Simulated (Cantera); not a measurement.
Cantera run:

```python
import numpy as np
import cantera as ct

gas_names = """
    C CCL CCL2 CCL3 CCL4 CH CHCL CHCL3 CH2 CH2CL2 CH3 CH3CL CH4 C2 C2CL2 C2CL4 C2CL6 C2H C2HCL
    C2H2,acetylene C2H2,vinylidene C2H3,vinyl C2H4 C2H5 C2H6 C3 C3H3,propargyl C3H4,allene C3H4,propyne
    C3H4,cyclo- C3H5,allyl C3H6,propylene C3H6,cyclo- C3H7,n-propyl C3H7,i-propyl C3H8 C4 C4H2
    C4H4,1,3-cyclo- C4H6,butadiene C4H6,2-butyne C4H6,cyclo- C4H8,1-butene C4H8,cis2-buten
    C4H8,tr2-butene C4H8,isobutene C4H8,cyclo- C4H9,n-butyl C4H9,i-butyl C4H9,s-butyl C4H9,t-butyl
    C4H10,isobutane C4H10,n-butane C5 C5H6,1,3cyclo- C5H8,cyclo- C5H10,1-pentene C5H10,cyclo-
    C5H11,pentyl C5H11,t-pentyl C5H12,n-pentane C5H12,i-pentane CH3C(CH3)2CH3 C6H2 C6H5,phenyl C6H6
    C6H10,cyclo- C6H12,1-hexene C6H12,cyclo- C6H13,n-hexyl C7H7,benzyl C7H8 C7H14,1-heptene
    C7H15,n-heptyl C7H16,n-heptane C8H8,styrene C8H10,ethylbenz C8H16,1-octene C8H17,n-octyl
    C8H18,isooctane C8H18,n-octane C9H19,n-nonyl C10H8,naphthale C10H21,n-decyl C12H9,o-bipheny
    C12H10,bipheny CL CL2 H HCL H2 Si SiC SiC2 SiC4H12 SiCL SiCL2 SiCL3 SiCL4 SiH SiHCL3 SiH2 SiH2CL2
    SiH3 SiH3CL SiH4 Si2 Si2C Si3
""".split()
cond_names = """
    C(gr) C6H6(L) C7H8(L) C8H18(L),n-octa Si(cr) Si(L) SiC(b)
""".split()


def load(file, names, dense=False):
    # The tables refer to 1 bar. Condensed volumes are neglected.
    table = {s.name: s for s in ct.Species.list_from_file(file)}
    out = []
    for n in names:
        d = dict(table[n].input_data)
        d["thermo"] = dict(d["thermo"], **{"reference-pressure": 1e5})
        if dense:
            d["equation-of-state"] = {"model": "constant-volume", "density": "1e6 g/cm^3"}
        out.append(ct.Species.from_dict(d))
    return out


gas = ct.Solution(thermo="ideal-gas", species=load("nasa_gas.yaml", gas_names))
cond = {s.name: ct.Solution(thermo="fixed-stoichiometry", species=[s], name=s.name)
        for s in load("nasa_condensed.yaml", cond_names, dense=True)}
atoms = {
    'SiHCl3': {'Si': 1, 'H': 1, 'CL': 3},
    'C3H8': {'C': 3, 'H': 8},
    'H2': {'H': 2},
}
top_T = {'C(gr)': 4500, 'SiC(b)': 3050}  # K; cautious upper limits of use, not melting points


def equilibrate(T, P, feed):
    n = {}
    for name, mol in feed.items():
        for a, k in atoms[name].items():
            n[a] = n.get(a, 0.0) + k * mol
    gas.TPX = T, P, n
    mass = sum(n.values()) * gas.mean_molecular_weight
    gas.equilibrate("TP")
    valid = [c for c in cond.values() if c.min_temp <= T <= top_T.get(c.name, c.max_temp)]
    mix = ct.Mixture([(gas, mass / gas.mean_molecular_weight)] + [(c, 0.0) for c in valid])
    mix.T, mix.P = T, P
    mix.equilibrate("TP", solver="vcs", rtol=1e-11, max_steps=5000)
    return mix


results = []
feed = {'SiHCl3': 1, 'C3H8': 0.0093, 'H2': 3.1}  # mol
T = 2100  # K
P = 200  # Pa
mix = equilibrate(T, P, feed)
results.append((T, P, feed, dict(zip(mix.species_names, mix.species_moles))))
x = sorted(zip(gas.X, gas.species_names), reverse=True)
print(f"T = {T:g} K  P = {P:g} Pa  gas = {mix.phase_moles(0):.4g} mol")
print("   x: " + "  ".join(f"{s} {v:.3e}" for v, s in x if v > 0.0001))
print("   condensed (mol): " + ("  ".join(f"{mix.phase(i).name} {mix.phase_moles(i):.4g}"
      for i in range(1, mix.n_phases) if mix.phase_moles(i) > 1e-12) or "none"))
```

Output:

```
T = 2100 K  P = 200 Pa  gas = 5.541 mol
   x: H2 5.055e-01  HCL 2.514e-01  SiCL2 1.306e-01  H 4.954e-02  Si 3.254e-02  CL 1.813e-02  SiCL 9.665e-03  Si2C 1.331e-03  SiH 5.613e-04  SiCL3 3.396e-04  Si2 2.068e-04
   condensed (mol): SiC(b) 0.01972
```

Cantera equilibrium calculation (NASA polynomials, part measured and part estimated; ideal gas, pure solids and liquids). The tables' values for SiCl, SiCl3 are old estimates; treat these amounts as uncertain. Gases not in the tables: Si2H6 and higher silanes.
